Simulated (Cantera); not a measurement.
Gas-phase reforming

An isothermal, constant-pressure homogeneous reactor starts with CH4 : H2O : H2 = 1 : 0.52 : 1.1 (molar parts), at 1725 K and 3750 Torr.

Model: GRI-Mech 3.0 (53 species, 325 reactions), integrated in Cantera. GRI-Mech 3.0 stops at C3 and has no aromatics, soot or wall deposition, so with more carbon than oxygen in the feed, carbon stays in small species such as C2H2 where larger ones or solid carbon would form.

```csv
t (s),x CH4,x H2O,x H2,x CH2CO,x H2O2,x C2H2
3.00e-6,0.381,0.198,0.420,<1e-12,<1e-12,1.45e-9
1.30e-5,0.380,0.198,0.420,6.73e-12,<1e-12,6.38e-7
5.62e-5,0.377,0.198,0.422,3.76e-9,<1e-12,6.70e-5
0.000243,0.363,0.197,0.433,3.93e-7,<1e-12,0.00214
0.00105,0.310,0.189,0.474,4.82e-6,<1e-12,0.0193
0.00456,0.195,0.171,0.564,1.35e-5,<1e-12,0.0589
0.0197,0.0987,0.150,0.644,1.75e-5,<1e-12,0.0872
0.0854,0.0832,0.118,0.677,1.26e-5,<1e-12,0.0777
0.370,0.0740,0.0595,0.724,4.94e-6,<1e-12,0.0523
1.60,0.0623,0.0112,0.765,1.39e-6,<1e-12,0.0322
6.93,0.0588,7.40e-5,0.775,9.14e-7,<1e-12,0.0279
30.0,0.0588,1.07e-5,0.775,9.11e-7,<1e-12,0.0278
```
x: mole fraction; the columns are a selection and need not sum to one.

Equilibrium at this temperature and pressure: CH4 0.0588, H2O 1.09e-5, H2 0.775, CH2CO 9.13e-7, H2O2 <1e-12, C2H2 0.0278 (gas phase only).
